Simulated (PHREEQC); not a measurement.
Part of a PHREEQC output (ion-association model, phreeqc.dat) (species under 1e-09 mol/kgw left out):

```
Initial solution 1.

-----------------------------Solution composition------------------------------

	Elements           Molality       Moles

	Fe(2)             3.700e-03   3.700e-03
	Mg                9.200e-04   9.200e-04
	S(6)              4.620e-03   4.620e-03

----------------------------Description of solution----------------------------

                                       pH  =   6.152      Charge balance
                                       pe  =   4.000
    Specific Conductance (µS/cm,  25°C)  = 826
                        Density (g/cm³)  =   0.99772
                               Volume (L)  =   1.00296
                        Activity of water  =   1.000
                 Ionic strength (mol/kgw)  =   1.456e-02
                       Mass of water (kg)  =   1.000e+00
                 Total alkalinity (eq/kg)  =   1.626e-14
                       Temperature (°C)  =  25.00
                  Electrical balance (eq)  =  -1.562e-14
 Percent error, 100*(Cat-|An|)/(Cat+|An|)  =  -0.00
                               Iterations  =   4
                                  Total H  = 1.110124e+02
                                  Total O  = 5.552470e+01

----------------------------Distribution of species----------------------------

                                               Log       Log       Log    mole V
   Species          Molality    Activity  Molality  Activity     Gamma  cm³/mol

   H+              7.822e-07   7.046e-07    -6.107    -6.152    -0.045      0.00
   OH-             1.627e-08   1.436e-08    -7.789    -7.843    -0.054     -4.01
   H2O             5.551e+01   9.999e-01     1.744    -0.000     0.000     18.07
Fe(2)         3.700e-03
   Fe+2            2.950e-03   1.866e-03    -2.530    -2.729    -0.199    -21.87
   FeSO4           7.491e-04   7.517e-04    -3.125    -3.124     0.001     18.97
   FeOH+           9.425e-07   8.374e-07    -6.026    -6.077    -0.051     (0)
   FeHSO4+         3.930e-09   3.481e-09    -8.406    -8.458    -0.053     (0)
Mg            9.200e-04
   Mg+2            6.894e-04   4.358e-04    -3.162    -3.361    -0.199    -21.56
   MgSO4           2.306e-04   2.314e-04    -3.637    -3.636     0.001      5.84
   MgOH+           2.513e-09   2.245e-09    -8.600    -8.649    -0.049     (0)
S(6)          4.620e-03
   SO4-2           3.640e-03   2.265e-03    -2.439    -2.645    -0.206     14.85
   FeSO4           7.491e-04   7.517e-04    -3.125    -3.124     0.001     18.97
   MgSO4           2.306e-04   2.314e-04    -3.637    -3.636     0.001      5.84
   HSO4-           1.752e-07   1.552e-07    -6.757    -6.809    -0.053     40.36
   FeHSO4+         3.930e-09   3.481e-09    -8.406    -8.458    -0.053     (0)

------------------------------Saturation indices-------------------------------

  Phase               SI** log IAP   log K(298 K,   1 atm)

  H2(g)           -20.35    -23.45   -3.10  H2
  H2O(g)           -1.50     -0.00    1.50  H2O
  Melanterite      -3.17     -5.37   -2.21  FeSO4:7H2O
  O2(g)           -42.58    -45.47   -2.89  O2

**For a gas, SI = log10(fugacity). Fugacity = pressure * phi / 1 atm.
  For ideal gases, phi = 1.
```

Task: What share of the S does its main species hold, and what mean charge does dissolved S carry?

Result: SO4-2 holds 79 % of the S; over all its species the charge per S is -1.58.

No solid was allowed to form. Rows of some solids may be left out of the saturation table. The pe isn't typed and stays at its default of 4, so the indices of metals, sulfur and redox gases mean little.
